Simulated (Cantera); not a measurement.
A closed system holds: 1 mol Si, a varied amount of H2O, 8.1 mol H2, at 13.3 mbar.

Cantera equilibrium calculation (NASA polynomials, part measured and part estimated; ideal gas, pure solids and liquids). Candidate condensed phases: H2O, Si, SiO2; 18 gas species. The tables hold silica as quartz up to 1696 K and as liquid above; real silica turns to tridymite and cristobalite and melts near 1996 K. Equilibrium is a limit: real reactors are often held back by kinetics, nucleation or transport.

Stable condensed phases, one row left out:

```
T in °C \ n(H2O) in mol
         0.24 0.29 0.36 0.45 0.55 0.68 0.83    1  1.3  1.6  1.9  2.4
   1827     A    A    A    A    A    A    A    B    B    B    B    B
   1777     A    A    A    A    A    A    A    B    B    B    B    C
   1727     A    A    A    A    A    A    A    B    B    C    C    C
   1627     A    A    A    A    A    A    A    B    C    C    C    C
   1577     A    A    A    A    A    A    A    B    C    C    C    C
   1527     A    A    A    A    A    A    A    B    C    C    C    C
   1477     A    A    A    A    A    A    A    B    C    C    C    C
   1427     A    A    A    A    A    A    A    B    C    C    C    C
   1377     A    A    A    A    A    A    A    B    C    C    C    C
   1327     A    A    A    A    A    A    A    B    C    C    C    C
```

A: Si; B: gas only; C: SiO2.

**Question.** Give the row for 1677 °C.

**Answer.** 0.24: Si; 0.29: Si; 0.36: Si; 0.45: Si; 0.55: Si; 0.68: Si; 0.83: Si; 1: gas only; 1.3: SiO2; 1.6: SiO2; 1.9: SiO2; 2.4: SiO2.
